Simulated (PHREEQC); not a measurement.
**Acid rinse or clean (model solution)**

Solution (66 °C): 17 mmol/kgw HCl, 180 mmol/kgw AlCl3 and 0.48 mmol/kgw MnSO4. Closed to the air; pH follows from the charge balance.

Computed with PHREEQC (ion-association model, phreeqc.dat).

### Question
Give the saturation index SI = log(IAP/K) of Gibbsite (Al(OH)3), Al(OH)3(a) (Al(OH)3), before anything precipitates. Which could form?

### Answer
Gibbsite -2.42; Al(OH)3(a) -4.78. All of them are undersaturated. (pH 1.90.)

Caution: at this ionic strength the ion-association model is outside its range; a Pitzer model would be the better tool where its parameters exist. Away from 25 °C the constants follow the database's enthalpies or fits; those with neither stay at their 25 °C values.
